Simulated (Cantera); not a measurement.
Feed: 1 mol SiC, 0.013 mol N₂O, a varied amount of H₂, held at 1.33 mbar.

Equilibrium computed with Cantera from the NASA thermochemical tables; the gas is ideal and each condensed phase is pure. Candidate condensed phases: C, C₆H₆, C₇H₈, C₈H₁₈, H₂O, Si, SiC, SiO₂, Si₂N₂O, Si₃N₄; 151 gas species. Mutual solubility and eutectic melting of coexisting phases are not modelled. Equilibrium is a limit: real reactors are often held back by kinetics, nucleation or transport.

**Question.** What condenses at these points (T in K, n(H₂) in mol): (1525, 200); (2025, 430); (2025, 630); (1525, 930); (1425, 630); (2025, 130); (1325, 430); (1125, 630)?

**Answer.** 
```tsv
T (K)	n(H₂) in mol	condensed phases	Si condensed (%)
1525	200	SiC	99.3
2025	430	C	0.0
2025	630	gas only	0.0
1525	930	SiC	99.2
1425	630	SiC	99.3
2025	130	C + SiC	60.2
1325	430	SiC	99.3
1125	630	SiC + Si₂N₂O	100.0
```
